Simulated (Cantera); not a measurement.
Charge: 1 mol CH3OH, 2.4 mol NH3, at 1150 K and 65.0 bar.

Method: chemical equilibrium by Gibbs-energy minimisation in Cantera with the NASA 1993 tables (ideal gas, pure condensed phases). The ideal-gas law is rough above about 30 bar. Equilibrium is a limit: real reactors are often held back by kinetics, nucleation or transport.

| species | before | after |
|---|---|---|
| H2 | 0.516 | 0.707 |
| N2 | 0.193 | 0.156 |
| CO | 0.0258 | 0.122 |
| CH4 | 0.131 | 0.00745 |
| H2O | 0.126 | 0.00651 |
| C2H6 | 1.86e-5 | 4.38e-8 |
| NH3 | 0.00258 | 5.81e-5 |
| CO2 | 0.00529 | 0.000943 |
Gas species are given as mole fractions.

Name the change that produced these shifts.
A. temperature from 1150 K to 1398 K
B. pressure from 65.0 bar to 1 atm
C. temperature from 1150 K to 2448 K
D. NH3 from 2.4 to 0.041 mol

B, pressure from 65.0 bar to 1 atm
